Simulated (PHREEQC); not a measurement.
**Phosphoric acid bath: speciation**

A solution holds 0.028 mol/kgw NaH2PO4, 0.13 mol/kgw HCl and 0.00024 mol/kgw H4SiO4, at 55 °C. It is in equilibrium with CO2 at log p = -1 (atm). Otherwise closed; pH follows from the charge balance.

Model: ion-association model, wateq4f.dat, run in PHREEQC.

Each row changes one thing in this solution. This is a speciation only: nothing precipitates in the calculation.

```tsv
case	pH	ionic strength (mol/kgw)	H3PO4 (mol/kgw)	H2PO4- (mol/kgw)	HCO3- (mol/kgw)	HPO4-2 (mol/kgw)	SI of Quartz (SiO2)
as made	1.08	0.132	0.0259	0.00206	1.44e-8	4.16e-9	-0.02
H4SiO4 from 0.00024 to 0.00012 mol/kgw	1.08	0.132	0.0259	0.00206	1.44e-8	4.16e-9	-0.32
NaH2PO4 from 0.028 to 0.0056 mol/kgw	1.00	0.130	0.00525	0.000347	[?]	5.83e-10	-0.02
0.064 mol/kgw H3PO4 added	1.06	0.137	0.0855	0.00653	1.38e-8	[?]	-0.02
diluted 100-fold with water	2.92	0.00153	5.28e-5	0.000227	8.08e-7	1.58e-8	-2.04
H4SiO4 from 0.00024 to 0.000216 mol/kgw	1.08	0.132	0.0259	0.00206	1.44e-8	4.16e-9	[?]
```

Q: Complete the blanks.

A: 
- NaH2PO4 from 0.028 to 0.0056 mol/kgw, HCO3- (mol/kgw): 1.20e-8
- 0.064 mol/kgw H3PO4 added, HPO4-2 (mol/kgw): 1.28e-8
- H4SiO4 from 0.00024 to 0.000216 mol/kgw, SI of Quartz (SiO2): -0.07

Species that the database lacks are ignored. H3PO4, which wateq4f.dat lacks, is added to it with the constant of phreeqc.dat. Constants without temperature data keep their 25 °C values here.
